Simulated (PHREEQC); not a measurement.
Part of a PHREEQC output (ion-association model, wateq4f.dat) (species under 1e-09 mol/kgw left out):

```
Initial solution 1.

-----------------------------Solution composition------------------------------

	Elements           Molality       Moles

	Ag                4.800e-03   4.800e-03
	N(5)              5.110e-03   5.110e-03
	Na                9.231e-02   9.231e-02
	S(6)              4.600e-02   4.600e-02

----------------------------Description of solution----------------------------

                                       pH  =   7.128      Charge balance
                                       pe  =   4.000
                        Activity of water  =   0.998
                 Ionic strength (mol/kgw)  =   1.296e-01
                       Mass of water (kg)  =   1.000e+00
                 Total alkalinity (eq/kg)  =  -9.064e-18
                       Temperature (°C)  =  25.00
                  Electrical balance (eq)  =   4.380e-13
 Percent error, 100*(Cat-|An|)/(Cat+|An|)  =   0.00
                               Iterations  =   4
                                  Total H  = 1.110124e+02
                                  Total O  = 5.570555e+01

----------------------------Distribution of species----------------------------

                                               Log       Log       Log    mole V
   Species          Molality    Activity  Molality  Activity     Gamma  cm³/mol

   OH-             1.810e-07   1.342e-07    -6.742    -6.872    -0.130     (0)
   H+              9.130e-08   7.439e-08    -7.040    -7.128    -0.089      0.00
   H2O             5.551e+01   9.976e-01     1.744    -0.001     0.000     18.07
Ag            4.800e-03
   Ag+             3.802e-03   2.916e-03    -2.420    -2.535    -0.115     (0)
   AgSO4-          9.930e-04   7.617e-04    -3.003    -3.118    -0.115     (0)
   AgNO3           5.423e-06   5.588e-06    -5.266    -5.253     0.013     (0)
   AgOH            3.795e-08   3.910e-08    -7.421    -7.408     0.013     (0)
N(5)          5.110e-03
   NO3-            5.105e-03   3.736e-03    -2.292    -2.428    -0.136     (0)
   AgNO3           5.423e-06   5.588e-06    -5.266    -5.253     0.013     (0)
Na            9.231e-02
   Na+             8.654e-02   6.642e-02    -1.063    -1.178    -0.115     (0)
   NaSO4-          5.772e-03   4.459e-03    -2.239    -2.351    -0.112     (0)
S(6)          4.600e-02
   SO4-2           3.924e-02   1.340e-02    -1.406    -1.873    -0.467     (0)
   NaSO4-          5.772e-03   4.459e-03    -2.239    -2.351    -0.112     (0)
   AgSO4-          9.930e-04   7.617e-04    -3.003    -3.118    -0.115     (0)
   HSO4-           1.277e-07   9.689e-08    -6.894    -7.014    -0.120     (0)

------------------------------Saturation indices-------------------------------

  Phase               SI** log IAP   log K(298 K,   1 atm)

  Ag2O             -3.39      9.19   12.58  Ag2O
  AgMetal           6.97     -6.54  -13.51  Ag
  H2(g)           -22.26    -25.41   -3.15  H2
  H2O(g)           -1.51     -0.00    1.51  H2O
  Mirabilite       -3.12     -4.24   -1.11  Na2SO4:10H2O
  O2(g)           -38.68    -41.57   -2.89  O2
  Thenardite       -4.05     -4.23   -0.18  Na2SO4

**For a gas, SI = log10(fugacity). Fugacity = pressure * phi / 1 atm.
  For ideal gases, phi = 1.
```

**Question.** What share of the S does its main species hold, and what mean charge does dissolved S carry?

**Answer.** SO4-2 holds 85 % of the S; over all its species the charge per S is -1.85.

This is a speciation only: nothing precipitates in the calculation. Rows of some solids may be left out of the saturation table. The pe isn't typed and stays at its default of 4, so the indices of metals, sulfur and redox gases mean little.
